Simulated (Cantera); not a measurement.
Input: 1 mol CHF3, 5.3 mol H2, equilibrated at 852 °C and 0.00220 bar.

Method: chemical equilibrium by Gibbs-energy minimisation in Cantera with the NASA 1993 tables (ideal gas, pure condensed phases). Candidate condensed phases: C, C6H6, C7H8, C8H18; 95 gas species. Kinetics and transport are ignored.

Base state: H2 0.589, HF 0.411, CH4 2.20e-5 (mole fractions); condensed: C(graphite).

### Question
What changes in the equilibrium state with this change: CHF3 replaced by CH2F2?

### Answer
```tsv
species	before	after
H2	0.589	0.726
HF	0.411	0.274
CH4	2.20e-5	3.35e-5
C(graphite), mol	1.000	1.000
```

### Question
What changes in the equilibrium state with this change: temperature from 852 °C to 1525 °C?

### Answer
```json
[
 {"species": "H2", "before": "0.589", "after": "0.584"},
 {"species": "HF", "before": "0.411", "after": "0.410"},
 {"species": "H", "before": "7.27e-7", "after": "0.00575"},
 {"species": "C2H2 (acetylene)", "before": "1.35e-8", "after": "0.000101"},
 {"species": "CH4", "before": "2.20e-5", "after": "5.82e-7"},
 {"species": "C(graphite), mol", "before": "1.000", "after": "0.999"}
]
```
